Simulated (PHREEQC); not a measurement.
2.4 mol of Pyrite (FeS2) reacts with 1 kg of water at 25 °C by the database's rate law, with log area -0.2 (m² per mol), exponents 0.67, 0.5 (O2) and -0.11 (H+). Oxygen alone is held at its pressure in air (log pO2 = -0.68). CO2 from the air is kept out. No other solid was allowed to form.

The numbers come from PHREEQC with the ion-association model, phreeqc.dat.

```csv
time (s),pH,dissolved Fe (mol/kgw),dissolved S (mol/kgw)
20000,4.50,1.09e-5,2.19e-5
31700,4.33,1.67e-5,3.33e-5
50200,4.16,2.53e-5,5.06e-5
79600,3.99,3.84e-5,7.69e-5
126000,3.82,5.83e-5,0.000117
200000,3.67,8.88e-5,0.000178
317000,3.52,0.000135,0.000270
502000,3.37,0.000205,0.000411
796000,3.24,0.000313,0.000627
1260000,3.12,0.000478,0.000957
2000000,2.99,0.000733,0.00147
3170000,2.88,0.00112,0.00225
5020000,2.75,0.00172,0.00344
7960000,2.62,0.00264,0.00528
1.26e7,2.49,0.00404,0.00807
2.00e7,2.35,0.00619,0.0124
```

Along this series the solution becomes supersaturated in solids that the run did not let form, among them Fe(OH)3(a).
